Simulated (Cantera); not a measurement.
Source: NASA polynomial tables (part measured, part estimated), evaluated in Cantera. Values are per mole of reaction as written; species without (g) are pure solids or liquids, kept so even where they would boil at 1 bar. VO: taken at fixed stoichiometry.

Q: Between 300 and 2398 K, where is each reaction favourable under standard conditions?
- 2 N2O(g) + 3 V2O4 = 4 NO2(g) + 6 VO
- 2 NO(g) + 2 V2O4 = N2(g) + 2 V2O5

A: 
- 2 N2O(g) + 3 V2O4 = 4 NO2(g) + 6 VO: ΔG° is 1531 kJ at 300 K and 890 kJ at 2398 K; it stays positive (K < 1). ΔH° is 1536 kJ and ΔS° 270 J/K at 2398 K.
- 2 NO(g) + 2 V2O4 = N2(g) + 2 V2O5: ΔG° is -377 kJ at 300 K and -38 kJ at 2398 K; it stays negative (K > 1). ΔH° is -580 kJ and ΔS° -226 J/K at 2398 K.
